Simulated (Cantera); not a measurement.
A closed system holds: 1 mol CCl4, 0.015 mol Si, held at 1475 K and 75.0 Torr.

These are equilibrium values from Cantera (NASA tables, ideal gas, pure condensed phases), not measurements of a reactor. Candidate condensed phases: C, Si, SiC; 24 gas species. Kinetics and transport are ignored.

Q: What is the equilibrium state?

A: 
```
Quantity                              Value
--------------------------------  ---------
x(Cl2)                                0.849
x(Cl)                                 0.143
x(SiCl4)                            0.00701
x(CCl4)                             1.65e-5
x(C2Cl2)                            5.86e-6
x(CCl3)                             3.01e-6
n(C(graphite))                    1.000 mol
gas amount                        2.138 mol
log10 activity of Si(s) (absent)     -17.66
```
